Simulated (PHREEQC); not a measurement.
Part of a PHREEQC output (ion-association model, phreeqc.dat) (species under 1e-09 mol/kgw left out):

```
Initial solution 1.

-----------------------------Solution composition------------------------------

	Elements           Molality       Moles

	C(4)              5.100e-04   5.100e-04
	Cl                1.020e-01   1.020e-01
	Mg                5.100e-02   5.100e-02
	Na                1.020e-03   1.020e-03

----------------------------Description of solution----------------------------

                                       pH  =   9.495      Charge balance
                                       pe  =   4.000
    Specific Conductance (µS/cm,  20°C)  = 8744
                        Density (g/cm³)  =   1.00230
                               Volume (L)  =   1.00260
                        Activity of water  =   0.997
                 Ionic strength (mol/kgw)  =   1.529e-01
                       Mass of water (kg)  =   1.000e+00
                 Total alkalinity (eq/kg)  =   1.020e-03
                       Total CO2 (mol/kg)  =   5.100e-04
                       Temperature (°C)  =  20.00
                  Electrical balance (eq)  =   3.311e-17
 Percent error, 100*(Cat-|An|)/(Cat+|An|)  =   0.00
                               Iterations  =   7
                                  Total H  = 1.110128e+02
                                  Total O  = 5.550795e+01

----------------------------Distribution of species----------------------------

                                               Log       Log       Log    mole V
   Species          Molality    Activity  Molality  Activity     Gamma  cm³/mol

   OH-             2.922e-05   2.134e-05    -4.534    -4.671    -0.137     -3.84
   H2O             5.551e+01   9.974e-01     1.744    -0.001     0.000     18.05
C(4)          5.100e-04
   MgCO3           2.616e-04   2.709e-04    -3.582    -3.567     0.015    -17.08
   HCO3-           1.636e-04   1.250e-04    -3.786    -3.903    -0.117     24.97
   CO3-2           4.830e-05   1.646e-05    -4.316    -4.784    -0.468     -4.33
   MgHCO3+         3.611e-05   2.672e-05    -4.442    -4.573    -0.131      5.53
   NaCO3-          2.427e-07   1.846e-07    -6.615    -6.734    -0.119     -0.52
   CO2             9.328e-08   9.662e-08    -7.030    -7.015     0.015     34.19
   NaHCO3          5.437e-08   5.632e-08    -7.265    -7.249     0.015      1.80
Cl            1.020e-01
   Cl-             1.020e-01   7.520e-02    -0.991    -1.124    -0.132     18.23
Mg            5.100e-02
   Mg+2            5.053e-02   1.863e-02    -1.296    -1.730    -0.433    -20.86
   MgCO3           2.616e-04   2.709e-04    -3.582    -3.567     0.015    -17.08
   MgOH+           1.708e-04   1.332e-04    -3.768    -3.875    -0.108     (0)
   MgHCO3+         3.611e-05   2.672e-05    -4.442    -4.573    -0.131      5.53
Na            1.020e-03
   Na+             1.020e-03   7.783e-04    -2.992    -3.109    -0.117     -1.27
   NaCO3-          2.427e-07   1.846e-07    -6.615    -6.734    -0.119     -0.52
   NaHCO3          5.437e-08   5.632e-08    -7.265    -7.249     0.015      1.80

------------------------------Saturation indices-------------------------------

  Phase               SI** log IAP   log K(293 K,   1 atm)

  CO2(g)           -5.61     -7.01   -1.41  CO2
  H2(g)           -27.03    -30.12   -3.09  H2
  H2O(g)           -1.63     -0.00    1.63  H2O
  Halite           -5.80     -4.23    1.57  NaCl
  O2(g)           -30.93    -33.79   -2.85  O2

**For a gas, SI = log10(fugacity). Fugacity = pressure * phi / 1 atm.
  For ideal gases, phi = 1.
```

Q: What share of the C does its main species hold, and what mean charge does dissolved C carry?

A: MgCO3 holds 51 % of the C; over all its species the charge per C is -0.44.

This is a speciation only: nothing precipitates in the calculation. Species that the database lacks are ignored. Rows of some solids may be left out of the saturation table. The pe isn't typed and stays at its default of 4, so the indices of metals, sulfur and redox gases mean little.
